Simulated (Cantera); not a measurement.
A freely propagating, adiabatic, planar premixed flame of 3.62 % C₂H₆, 17.8 % O₂, 78.5 % N₂, equivalence ratio 0.71, unburnt at 498 K and 0.480 bar; mixture-averaged transport, grid criteria slope 0.08 and curve 0.16, no radiation.

Model: GRI-Mech 3.0 (53 species, 325 reactions), integrated in Cantera. Burning velocities carry a grid error of a few per cent, more on coarse grids.

x: mole fraction of selected species; z is measured from the peak of heat release.

```
z (mm)  T (K)  u (m/s)   x C₂H₆    x O₂     x H₂O    x NO₂    x N₂O  x CH₂CO
------  -----  -------  -------  ------  --------  -------  -------  -------
-2.67     499    0.597   0.0362   0.178  0.000128    <1e-8    <1e-8        ?
-1.78     502    0.601   0.0361   0.178  0.000614    <1e-8    <1e-8        ?
-1.33     511    0.614   0.0360   0.177   0.00202    <1e-8    <1e-8        ?
-0.889    566    0.682   0.0350   0.172   0.00851  3.96e-8    <1e-8        ?
-0.444    854     1.04   0.0257   0.147    0.0361  1.12e-7    <1e-8        ?
-0.222   1169     1.45   0.0122   0.118    0.0622  3.85e-8  2.11e-8        ?
0        1480     1.85  0.00105  0.0847    0.0866    <1e-8  4.64e-8        ?
0.222    1593     1.99  4.04e-6  0.0671    0.0957    <1e-8  8.39e-8        ?
0.444    1634     2.03    <1e-8  0.0607    0.0972    <1e-8  1.11e-7        ?
0.889    1689     2.09    <1e-8  0.0560    0.0975    <1e-8  1.31e-7    <1e-8
1.78     1754     2.16    <1e-8  0.0532    0.0993    <1e-8  1.47e-7    <1e-8
3.56     1817     2.23    <1e-8  0.0515     0.102    <1e-8  1.79e-7    <1e-8
7.11     1864     2.28    <1e-8  0.0505     0.105    <1e-8  2.20e-7    <1e-8
```

Problem. Complete the blanks.

Solution. 
- -2.67, x CH₂CO: 2.42e-8
- -1.78, x CH₂CO: 1.81e-7
- -1.33, x CH₂CO: 1.05e-6
- -0.889, x CH₂CO: 1.02e-5
- -0.444, x CH₂CO: 0.000126
- -0.222, x CH₂CO: 0.000365
- 0, x CH₂CO: 0.000466
- 0.222, x CH₂CO: 8.09e-5
- 0.444, x CH₂CO: 3.77e-6
